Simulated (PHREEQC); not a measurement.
PHREEQC input (ion-association model, phreeqc.dat):

```
SOLUTION 1
  temp 25
  units mol/kgw
  pH 7 charge
  F 0.23095
  N(-3) 0.00095
  Si 2.2e-05
  S(6) 0.00027
END
```

Output (species under 1e-10 mol/kgw left out):

```
Initial solution 1.

-----------------------------Solution composition------------------------------

	Elements           Molality       Moles

	F                 2.310e-01   2.310e-01
	N(-3)             9.500e-04   9.500e-04
	S(6)              2.700e-04   2.700e-04
	Si                2.200e-05   2.200e-05

----------------------------Description of solution----------------------------

                                       pH  =   1.806      Charge balance
                                       pe  =   4.000
    Specific Conductance (µS/cm,  25°C)  = 6174
                        Density (g/cm³)  =   0.99895
                               Volume (L)  =   1.00572
                        Activity of water  =   0.996
                 Ionic strength (mol/kgw)  =   1.862e-02
                       Mass of water (kg)  =   1.000e+00
                 Total alkalinity (eq/kg)  =  -2.305e-01
                       Temperature (°C)  =  25.00
                  Electrical balance (eq)  =  -2.256e-18
 Percent error, 100*(Cat-|An|)/(Cat+|An|)  =  -0.00
                               Iterations  =  20
                                  Total H  = 1.112467e+02
                                  Total O  = 5.550730e+01

----------------------------Distribution of species----------------------------

                                               Log       Log       Log    mole V
   Species          Molality    Activity  Molality  Activity     Gamma  cm³/mol

   H+              1.751e-02   1.562e-02    -1.757    -1.806    -0.050      0.00
   H2O             5.551e+01   9.959e-01     1.744    -0.002     0.000     18.07
F             2.310e-01
   HF              2.049e-01   2.058e-01    -0.689    -0.687     0.002     12.50
   F-              1.009e-02   8.781e-03    -1.996    -2.056    -0.060     -1.22
   HF2-            7.930e-03   6.932e-03    -2.101    -2.159    -0.058     22.16
   SiF6-2          2.200e-05   1.303e-05    -4.658    -4.885    -0.227     42.97
N(-3)         9.500e-04
   NH4+            9.490e-04   8.217e-04    -3.023    -3.085    -0.063     18.05
   NH4SO4-         9.502e-07   8.307e-07    -6.022    -6.081    -0.058     37.76
S(6)          2.700e-04
   HSO4-           1.364e-04   1.192e-04    -3.865    -3.924    -0.058     40.37
   SO4-2           1.327e-04   7.847e-05    -3.877    -4.105    -0.228     14.91
   NH4SO4-         9.502e-07   8.307e-07    -6.022    -6.081    -0.058     37.76
Si            2.200e-05
   SiF6-2          2.200e-05   1.303e-05    -4.658    -4.885    -0.227     42.97

------------------------------Saturation indices-------------------------------

  Phase               SI** log IAP   log K(298 K,   1 atm)

  Chalcedony      -11.95    -15.50   -3.55  SiO2
  H2(g)           -11.66    -14.76   -3.10  H2
  H2O(g)           -1.50     -0.00    1.50  H2O
  NH3(g)          -12.32    -10.52    1.80  NH3
  O2(g)           -59.97    -62.86   -2.89  O2
  Quartz          -11.52    -15.50   -3.98  SiO2
  SiO2(a)         -12.79    -15.50   -2.71  SiO2

**For a gas, SI = log10(fugacity). Fugacity = pressure * phi / 1 atm.
  For ideal gases, phi = 1.
```

No solid was allowed to form. Species that the database lacks are ignored. SiF6-2 is the database's only silicon fluoride. Rows of some solids may be left out of the saturation table. The pe isn't typed and stays at its default of 4, so the indices of metals, sulfur and redox gases mean little. The printed conductance leaves out ions that have no diffusion coefficient in the database.
